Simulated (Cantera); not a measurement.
# Reactions in the system C-K-O-S

Cantera with NASA thermochemical tables; ideal gases at 1 bar, condensed phases pure. Values are per mole of reaction as written; species without (g) are pure solids or liquids, kept so even where they would boil at 1 bar.

6 K2SO4 + 3 C ⇌ 12 K(g) + 8 O3(g) + 3 CS2(g)

| T (K) | ΔH° (kJ) | ΔS° (J/K) | ΔG° (kJ) | log10 K | condensed phases |
|---|---|---|---|---|---|
| 1173 | 10860.5 | 3049.4 | 7283.5 | -324.33 | K2SO4(s), C(graphite) |
| 1223 | 10837.4 | 3030.2 | 7131.6 | -304.58 | K2SO4(s), C(graphite) |
| 1273 | 10813.3 | 3010.8 | 6980.5 | -286.42 | K2SO4(s), C(graphite) |
| 1323 | 10788.0 | 2991.3 | 6830.5 | -269.68 | K2SO4(s), C(graphite) |
| 1373 | 10559.6 | 2821.2 | 6686.1 | -254.36 | K2SO4(l), C(graphite) |
| 1423 | 10540.3 | 2807.4 | 6545.4 | -240.26 | K2SO4(l), C(graphite) |
| 1473 | 10521.2 | 2794.2 | 6405.4 | -227.14 | K2SO4(l), C(graphite) |
| 1523 | 10502.4 | 2781.6 | 6266.0 | -214.90 | K2SO4(l), C(graphite) |
| 1573 | 10483.8 | 2769.6 | 6127.2 | -203.46 | K2SO4(l), C(graphite) |
